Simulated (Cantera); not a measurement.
**Ignition delay**

Mixture: C2H4 : O2 : N2 = 1 : 7.32 : 27.5 (molar parts), equivalence ratio 0.41, at 10.0 bar, adiabatic and at constant pressure. Ignition delay is the time to a rise of 400 K.

Cantera simulation using GRI-Mech 3.0 (53 species, 325 reactions); the numbers are that mechanism's predictions, not measurements. GRI-Mech 3.0 was tuned for natural gas; its chemistry of ethylene as a main component is partial and can be far from experiment.

```tsv
T0 (K)	delay (ms)
1200	0.982
1300	0.109
1400	0.0199
1500	0.00808
1600	0.00460
1700	0.00303
```

- apparent activation energy between 1500 and 1700 K: 100 kJ/mol
